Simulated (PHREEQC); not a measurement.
Part of a PHREEQC output (ion-association model, wateq4f.dat) (species under 1e-09 mol/kgw left out):

```
Initial solution 1.

-----------------------------Solution composition------------------------------

	Elements           Molality       Moles

	F                 1.095e-01   1.095e-01
	N(-3)             5.600e-03   5.600e-03
	P                 5.500e-03   5.500e-03
	Si                8.900e-04   8.900e-04

----------------------------Description of solution----------------------------

                                       pH  =   2.122      Charge balance
                                       pe  =   4.000
                        Activity of water  =   0.998
                 Ionic strength (mol/kgw)  =   1.487e-02
                       Mass of water (kg)  =   1.000e+00
                 Total alkalinity (eq/kg)  =  -1.094e-01
                       Temperature (°C)  =  15.00
                  Electrical balance (eq)  =  -5.294e-14
 Percent error, 100*(Cat-|An|)/(Cat+|An|)  =  -0.00
                               Iterations  =  17
                                  Total H  = 1.111517e+02
                                  Total O  = 5.552822e+01

----------------------------Distribution of species----------------------------

                                               Log       Log       Log    mole V
   Species          Molality    Activity  Molality  Activity     Gamma  cm³/mol

   H+              8.380e-03   7.555e-03    -2.077    -2.122    -0.045      0.00
   H2O             5.551e+01   9.982e-01     1.744    -0.001     0.000     18.03
F             1.095e-01
   HF              6.337e-02   6.359e-02    -1.198    -1.197     0.001     (0)
   H2F2            1.494e-02   1.499e-02    -1.826    -1.824     0.001     (0)
   F-              7.574e-03   6.694e-03    -2.121    -2.174    -0.054     (0)
   HF2-            1.688e-03   1.492e-03    -2.772    -2.826    -0.054     (0)
   SiF6-2          8.900e-04   5.563e-04    -3.051    -3.255    -0.204     (0)
N(-3)         5.600e-03
   NH4+            5.600e-03   4.965e-03    -2.252    -2.304    -0.052     (0)
P             5.500e-03
   H2PO4-          2.937e-03   2.616e-03    -2.532    -2.582    -0.050     (0)
   H3PO4           2.563e-03   2.572e-03    -2.591    -2.590     0.001     (0)
   HPO4-2          3.245e-08   2.028e-08    -7.489    -7.693    -0.204     (0)
Si            8.900e-04
   SiF6-2          8.900e-04   5.563e-04    -3.051    -3.255    -0.204     (0)

------------------------------Saturation indices-------------------------------

  Phase               SI** log IAP   log K(288 K,   1 atm)

  Chalcedony       -8.65    -12.32   -3.67  SiO2
  Cristobalite     -8.59    -12.32   -3.73  SiO2
  H2(g)           -12.24    -15.35   -3.11  H2
  H2O(g)           -1.78     -0.00    1.78  H2O
  NH3(g)          -11.72     -9.74    1.98  NH3
  O2(g)           -62.21    -65.02   -2.81  O2
  Quartz           -8.18    -12.32   -4.13  SiO2
  Silicagel        -9.19    -12.32   -3.13  SiO2
  SiO2(a)          -9.52    -12.32   -2.80  SiO2

**For a gas, SI = log10(fugacity). Fugacity = pressure * phi / 1 atm.
  For ideal gases, phi = 1.
```

Task: What share of the F does its main species hold, and what mean charge does dissolved F carry?

Result: HF holds 58 % of the F; over all its species the charge per F is -0.10.

This is a speciation only: nothing precipitates in the calculation. Species that the database lacks are ignored. wateq4f.dat counts part of the HF as a dimer, H2F2, which phreeqc.dat doesn't know; its constant is uncertain. H3PO4, which wateq4f.dat lacks, is added to it with the constant of phreeqc.dat. SiF6-2 is the database's only silicon fluoride. Rows of some solids may be left out of the saturation table. The pe isn't typed and stays at its default of 4, so the indices of metals, sulfur and redox gases mean little. Solids whose constants lack an enthalpy keep their 25 °C log K in the table.
